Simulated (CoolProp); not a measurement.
A simple Rankine cycle with isopentane: condensing at 302.15 K, boiler at 0.788 MPa, turbine inlet 382.2 K, turbine efficiency 0.6, pump efficiency 0.6, no recuperator. Each further row changes one setting.

The numbers come from the reference Helmholtz-energy equation of state, Lemmon 2006 in CoolProp. It is a short technical equation, of lower accuracy than the large ones.

```csv
case,thermal efficiency (%),net work (kJ/kg),heat in (kJ/kg),turbine exit temperature (K),volume ratio over the turbine
as stated,9.3,(withheld),469,347.9,(withheld)
turbine inlet 402.2 K,(withheld),46.9,514,369.4,7.81
condensing temperature 294.15 K,10.2,49.6,(withheld),344.1,10.6
boiler pressure 0.552 MPa,(withheld),37.6,(withheld),355.9,5.36
turbine efficiency 0.5,(withheld),35.9,469,351.8,8.10
```

Problem. Complete the blanks.

Solution. 
- as stated, net work (kJ/kg): 43.4
- as stated, volume ratio over the turbine: 8.00
- turbine inlet 402.2 K, thermal efficiency (%): 9.1
- condensing temperature 294.15 K, heat in (kJ/kg): 487
- boiler pressure 0.552 MPa, thermal efficiency (%): 7.9
- boiler pressure 0.552 MPa, heat in (kJ/kg): 478
- turbine efficiency 0.5, thermal efficiency (%): 7.7
